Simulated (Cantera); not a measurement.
# Counterflow diffusion flame

A counterflow diffusion flame at 1.00 bar, nozzles 20 mm apart: fuel side C2H6 = 1 (molar parts) at 400 K, oxidiser side O2 : N2 = 0.25 : 0.75 (molar parts) at 625 K, fuel mass flux 1.1 times the oxidiser's; mixture-averaged transport, no radiation.

Model: GRI-Mech 3.0 (53 species, 325 reactions), integrated in Cantera. GRI-Mech 3.0 has no aromatics or soot, which form on the fuel side of real flames. The maximum strain rate includes the flame's own expansion and is several times the mean.

```csv
oxidiser flux (kg/m²/s),max strain (1/s),mean strain (1/s),T max (K),peak x OH,peak x H,peak x NO,peak x CO,peak x C2H2
0.25,247,37.6,2314,0.0132,0.00638,0.000524,0.0942,0.0524
0.33,318,49.6,2293,0.0133,0.00672,0.000481,0.0932,0.0513
0.44,413,66.2,2272,0.0132,0.00707,0.000441,0.0921,0.0499
0.59,540,88.7,2253,0.0132,0.00743,0.000406,0.0910,0.0485
0.79,706,119,2236,0.0131,0.00780,0.000375,0.0901,0.0470
1,876,150,2222,0.0131,0.00810,0.000350,0.0894,0.0458
1.4,1190,211,2202,0.0129,0.00850,0.000313,0.0885,0.0440
1.9,1570,286,2181,0.0126,0.00880,0.000276,0.0878,0.0420
2.5,2010,376,2159,0.0123,0.00901,0.000241,0.0872,0.0399
3.3,2590,496,2137,0.0119,0.00916,0.000206,0.0869,0.0375
```
x: mole fraction; the columns are a selection and need not sum to one.
